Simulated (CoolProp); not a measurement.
The fluid at 298.15 K and 7.36 MPa (liquid) is heated at constant pressure to 447.8 K. The same conditions are run with several fluids, on thermodynamics alone (safety and materials aside).

The numbers come from the reference Helmholtz-energy equation of state of each fluid (CHF3 (R23): Penoncello 2003; cyclopropane: Polt 1992; ethylbenzene: Zhou 2012; R125: Lemmon 2005; tetrahydrofuran: Fiedler 2023) in CoolProp. The equations of Platzer and Polt are older, rougher fits.

```csv
fluid,heat (kJ/kg),final phase,final density (kg/m³)
CHF3 (R23),254,supercritical,156
cyclopropane,561,supercritical,136
ethylbenzene,298,liquid,735
R125,231,supercritical,309
tetrahydrofuran,301,liquid,711
```
